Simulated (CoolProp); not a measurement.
A single-stage vapour-compression cycle with the fluid: evaporating at 292.15 K (dew point), condensing at 360.15 K (bubble point), superheat 2 K, subcooling 8 K, compressor efficiency 0.65, no pressure losses. The same conditions are run with several fluids, on thermodynamics alone (safety and materials aside).

The numbers come from the reference Helmholtz-energy equation of state of each fluid (CF3OCH3 (HFE-143m): Akasaka 2012; R236FA: Pan 2012; R1336mzz(E): Akasaka 2023; dimethyl ether: Wu 2011; neopentane: Lemmon 2006; c-C4F8 (RC318): Platzer 1990) in CoolProp. The equations of Platzer and Polt are older, rougher fits.

| fluid | cooling COP | pressure ratio | discharge temperature (K) | refrigerating effect (kJ/kg) | volumetric capacity (kJ/m³) |
|---|---|---|---|---|---|
| CF3OCH3 (HFE-143m) | 1.71 | … | 375.4 | 89.5 | 2030 |
| R236FA | 1.76 | … | … | 72.0 | 1080 |
| R1336mzz(E) | 1.78 | 7.19 | 360.2 | 72.0 | 805 |
| dimethyl ether | 2.04 | 5.19 | 393.9 | 256 | 2660 |
| neopentane | … | 6.08 | 360.2 | 163 | 719 |
| c-C4F8 (RC318) | 1.37 | 6.09 | 360.2 | 37.4 | 859 |

Q: What belongs in the gaps?

A: 
- CF3OCH3 (HFE-143m), pressure ratio: 5.34
- R236FA, pressure ratio: 6.60
- R236FA, discharge temperature (K): 362.0
- neopentane, cooling COP: 1.89

The compression ends wet for: R1336mzz(E); neopentane; c-C4F8 (RC318).
